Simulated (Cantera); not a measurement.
Thermodynamics of carbon deposition, reforming and gasification, feed C + H₂O + H₂ + NH₃

Charge: 1 mol C, 1.8 mol H₂O, 92 mol H₂, 1.7 mol NH₃, at 25.0 Pa.

Equilibrium computed with Cantera from the NASA thermochemical tables; the gas is ideal and each condensed phase is pure. Candidate condensed phases: C, C₆H₆, C₇H₈, C₈H₁₈, H₂O; 136 gas species. Rates play no part.

```csv
T (K),x H,x H₂,x CO,x N₂,x H₂O,x O,x OH
1900,0.0483,0.925,0.00992,0.00845,0.00789,1.33e-6,3.38e-5
2050,0.132,0.843,0.00949,0.00808,0.00745,1.43e-5,0.000127
2200,0.294,0.683,0.00867,0.00738,0.00642,0.000116,0.000386
2350,0.530,0.451,0.00746,0.00635,0.00437,0.000703,0.000885
2500,0.757,0.227,0.00629,0.00535,0.00156,0.00237,0.00108
2650,0.894,0.0910,0.00559,0.00474,0.000241,0.00364,0.000576
2800,0.952,0.0339,0.00529,0.00449,2.84e-5,0.00397,0.000225
2950,0.973,0.0130,0.00519,0.00438,3.66e-6,0.00405,8.76e-5
```
x: gas mole fraction; nothing condenses.

From 1900 K to 2950 K nothing is condensed. The main C-bearing gas is CO throughout.
